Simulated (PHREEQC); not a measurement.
Consider water at 20 °C with 0.08 mol/kgw MgCl2, 0.087 mol/kgw NaHCO3 and 0.0012 mol/kgw MgSO4. Closed to the air; pH follows from the charge balance.

Computed with PHREEQC (Pitzer model, pitzer.dat).

Question: Give the saturation index SI = log(IAP/K) of Brucite (Mg(OH)2), Halite (NaCl), Magnesite (MgCO3), Mirabilite (Na2SO4:10H2O), Thenardite (Na2SO4), before anything precipitates. Which could form?

Answer: Brucite -3.73; Halite -3.71; Magnesite +2.15; Mirabilite -4.75; Thenardite -5.91. Supersaturated: Magnesite. (pH 7.66.)
